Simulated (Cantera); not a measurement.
## Thermodynamics of carbothermic reduction, feed SiO2 + C + H2

Charge: 1 mol SiO2, 2.5 mol C, a varied amount of H2, held at 75.0 Torr.

Equilibrium computed with Cantera from the NASA thermochemical tables; the gas is ideal and each condensed phase is pure. Candidate condensed phases: C, C6H6, C7H8, C8H18, H2O, Si, SiC, SiO2; 123 gas species. Mutual solubility and eutectic melting of coexisting phases are not modelled. The tables hold silica as quartz up to 1696 K and as liquid above; real silica turns to tridymite and cristobalite and melts near 1996 K. Kinetics and transport are ignored.

**Question.** Map the stable condensed phases over T = 627, 777, 927, 1077, 1227, 1377, 1527, 1677, 1827, 1977, 2127, 2277 °C and n(H2) in mol = 0.44, 0.59, 0.77, 1, 1.4, 1.8, 2.4, 3.1, 4.1, 5.5, 7.2, 9.5, 13.

**Answer.** 
```
T in °C \ n(H2) in mol
         0.44 0.59 0.77    1  1.4  1.8  2.4  3.1  4.1  5.5  7.2  9.5   13
   2277     A    A    A    A    A    A    A    A    A    A    A    A    A
   2127     A    A    A    A    A    A    A    A    A    A    A    A    A
   1977     A    A    A    A    A    A    A    A    A    A    A    A    A
   1827     A    A    A    A    A    A    A    A    A    A    A    A    A
   1677     A    A    A    A    A    A    A    A    A    A    A    A    A
   1527     A    A    A    A    A    A    A    A    A    A    A    A    A
   1377     B    B    B    B    B    B    B    B    B    B    B    B    A
   1227     C    C    C    C    C    C    C    C    C    C    B    B    B
   1077     C    C    C    C    C    C    C    C    C    C    C    C    C
    927     C    C    C    C    C    C    C    C    C    C    C    C    C
    777     D    D    D    D    D    D    D    D    D    D    D    D    D
    627     D    D    D    D    D    D    D    D    D    D    D    D    D
```
A: SiC; B: SiC + SiO2; C: C + SiC + SiO2; D: C + SiO2.
